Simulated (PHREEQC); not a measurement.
PHREEQC input (ion-association model, wateq4f.dat):

```
SOLUTION 1
  temp 25
  units mmol/kgw
  pH 7 charge
  S(-2) 23
  Na 46.038
END
```

Output (species under 1e-08 mol/kgw left out):

```
Initial solution 1.

-----------------------------Solution composition------------------------------

	Elements           Molality       Moles

	Na                4.604e-02   4.604e-02
	S(-2)             2.300e-02   2.300e-02

----------------------------Description of solution----------------------------

                                       pH  =  12.156      Charge balance
                                       pe  =   4.000
                        Activity of water  =   0.999
                 Ionic strength (mol/kgw)  =   5.140e-02
                       Mass of water (kg)  =   1.000e+00
                 Total alkalinity (eq/kg)  =   4.604e-02
                       Temperature (°C)  =  25.00
                  Electrical balance (eq)  =  -5.516e-12
 Percent error, 100*(Cat-|An|)/(Cat+|An|)  =  -0.00
                               Iterations  =   8
                                  Total H  = 1.110477e+02
                                  Total O  = 5.552389e+01

----------------------------Distribution of species----------------------------

                                               Log       Log       Log    mole V
   Species          Molality    Activity  Molality  Activity     Gamma  cm³/mol

   OH-             1.767e-02   1.431e-02    -1.753    -1.844    -0.092     (0)
   H2O             5.551e+01   9.985e-01     1.744    -0.001     0.000     18.07
Na            4.604e-02
   Na+             4.604e-02   3.783e-02    -1.337    -1.422    -0.085     (0)
S(-2)         2.300e-02
   HS-             1.764e-02   1.428e-02    -1.754    -1.845    -0.092     (0)
   S-2             5.364e-03   2.469e-03    -2.271    -2.608    -0.337     (0)
   H2S             8.618e-08   8.721e-08    -7.065    -7.059     0.005     (0)

------------------------------Saturation indices-------------------------------

  Phase               SI** log IAP   log K(298 K,   1 atm)

  H2(g)           -32.31    -35.46   -3.15  H2
  H2O(g)           -1.51     -0.00    1.51  H2O
  H2S(g)           -6.06     -7.06   -1.00  H2S
  O2(g)           -18.57    -21.46   -2.89  O2
  Sulfur           20.42      5.39  -15.03  S

**For a gas, SI = log10(fugacity). Fugacity = pressure * phi / 1 atm.
  For ideal gases, phi = 1.
```

No solid was allowed to form. With this much S-2 the pH rests on the database's HS-/S-2 constant; if that pK is higher, the solution is more alkaline. The database's pK near 12.9 for HS-/S-2 is now thought far too low, so its S-2 is overstated. The polysulfide entries of wateq4f.dat were taken out for this run. Rows of some solids may be left out of the saturation table. The pe isn't typed and stays at its default of 4, so the indices of metals, sulfur and redox gases mean little.
